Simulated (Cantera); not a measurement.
Feed: 1 mol CHF₃, 0.52 mol H₂, held at 2650 K and 0.100 bar.

Cantera equilibrium calculation (NASA polynomials, part measured and part estimated; ideal gas, pure solids and liquids). Candidate condensed phases: C, C₆H₆, C₇H₈, C₈H₁₈; 95 gas species. Gases not in the tables: C₂F₆ and larger saturated fluorocarbons. Kinetics and transport are ignored.

Base state: HF 0.748, F 0.148, CF₂ 0.0922, CF 0.00745, CF₄ 0.00218, CF₃ 0.00141, H 0.000336, C₃ 4.47e-5 (mole fractions); condensed: C(graphite).

Q: What changes in the equilibrium state with this change: pressure from 0.100 bar to 0.180 bar?

A: 
```json
[
 {"species": "HF", "before": "0.748", "after": "0.764"},
 {"species": "F", "before": "0.148", "after": "0.117"},
 {"species": "CF₂", "before": "0.0922", "after": "0.105"},
 {"species": "CF₄", "before": "0.00218", "after": "0.00507"},
 {"species": "C₃", "before": "4.47e-5", "after": "2.49e-5"},
 {"species": "C", "before": "1.16e-5", "after": "6.46e-6"},
 {"species": "C(graphite), mol", "before": "0.718", "after": "0.685"}
]
```
